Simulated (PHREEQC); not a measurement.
Part of a PHREEQC output (ion-association model, phreeqc.dat) (species under 1e-09 mol/kgw left out):

```
Initial solution 1.

-----------------------------Solution composition------------------------------

	Elements           Molality       Moles

	Cl                5.207e-02   5.207e-02
	Cu(2)             1.300e-01   1.300e-01
	Mg                3.700e-05   3.700e-05
	S(6)              1.300e-01   1.300e-01

----------------------------Description of solution----------------------------

                                       pH  =   1.749      Charge balance
                                       pe  =   4.000
    Specific Conductance (µS/cm,  25°C)  = 19269
                        Density (g/cm³)  =   1.01795
                               Volume (L)  =   1.00462
                        Activity of water  =   0.995
                 Ionic strength (mol/kgw)  =   3.018e-01
                       Mass of water (kg)  =   1.000e+00
                 Total alkalinity (eq/kg)  =  -5.200e-02
                       Temperature (°C)  =  25.00
                  Electrical balance (eq)  =  -6.409e-13
 Percent error, 100*(Cat-|An|)/(Cat+|An|)  =  -0.00
                               Iterations  =  11
                                  Total H  = 1.110644e+02
                                  Total O  = 5.602622e+01

----------------------------Distribution of species----------------------------

                                               Log       Log       Log    mole V
   Species          Molality    Activity  Molality  Activity     Gamma  cm³/mol

   H+              2.281e-02   1.784e-02    -1.642    -1.749    -0.107      0.00
   H2O             5.551e+01   9.952e-01     1.744    -0.002     0.000     18.07
Cl            5.207e-02
   Cl-             4.912e-02   3.366e-02    -1.309    -1.473    -0.164     18.55
   CuCl+           2.885e-03   1.984e-03    -2.540    -2.703    -0.163      1.31
   CuCl2           3.345e-05   3.586e-05    -4.476    -4.445     0.030     31.02
   CuCl3-          6.229e-09   4.282e-09    -8.206    -8.368    -0.163     (0)
Cu(2)         1.300e-01
   Cu+2            7.559e-02   2.189e-02    -1.122    -1.660    -0.538    -25.62
   CuSO4           5.149e-02   5.520e-02    -1.288    -1.258     0.030     13.09
   CuCl+           2.885e-03   1.984e-03    -2.540    -2.703    -0.163      1.31
   CuCl2           3.345e-05   3.586e-05    -4.476    -4.445     0.030     31.02
   CuOH+           1.777e-08   1.222e-08    -7.750    -7.913    -0.163     (0)
   CuCl3-          6.229e-09   4.282e-09    -8.206    -8.368    -0.163     (0)
Mg            3.700e-05
   Mg+2            2.000e-05   6.295e-06    -4.699    -5.201    -0.502    -20.77
   MgSO4           1.700e-05   1.822e-05    -4.770    -4.739     0.030      5.84
S(6)          1.300e-01
   CuSO4           5.149e-02   5.520e-02    -1.288    -1.258     0.030     13.09
   SO4-2           4.930e-02   1.235e-02    -1.307    -1.908    -0.601     16.47
   HSO4-           2.919e-02   2.141e-02    -1.535    -1.669    -0.135     40.74
   MgSO4           1.700e-05   1.822e-05    -4.770    -4.739     0.030      5.84

------------------------------Saturation indices-------------------------------

  Phase               SI** log IAP   log K(298 K,   1 atm)

  H2(g)           -11.55    -14.65   -3.10  H2
  H2O(g)           -1.50     -0.00    1.50  H2O
  O2(g)           -60.20    -63.09   -2.89  O2

**For a gas, SI = log10(fugacity). Fugacity = pressure * phi / 1 atm.
  For ideal gases, phi = 1.
```

What share of the Mg does its main species hold, and what mean charge does dissolved Mg carry?

Mg+2 holds 54 % of the Mg; over all its species the charge per Mg is 1.08.

No solid was allowed to form. Rows of some solids may be left out of the saturation table. The pe isn't typed and stays at its default of 4, so the indices of metals, sulfur and redox gases mean little.
